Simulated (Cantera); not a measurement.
An isothermal, constant-pressure homogeneous reactor starts with 0.978 % C₂H₆, 1.27 % O₂, 97.8 % N₂, equivalence ratio 2.7, at 1325 K and 7500 Torr.

Computed with Cantera and GRI-Mech 3.0 (53 species, 325 reactions).

### Question
Predict: x(C₂H₆) at 30.0 s; x(C₂H₄) at 30.0 s; x(H₂) at 30.0 s; x(CO) at 30.0 s.

### Answer
```json
{
  "x(C₂H₆) at 30.0 s": "1.33e-6 (gas-phase equilibrium <1e-12)",
  "x(C₂H₄) at 30.0 s": "0.000301 (gas-phase equilibrium <1e-12)",
  "x(H₂) at 30.0 s": "0.0125 (gas-phase equilibrium 0.0244)",
  "x(CO) at 30.0 s": "0.00997 (gas-phase equilibrium 0.0175)"
}
```
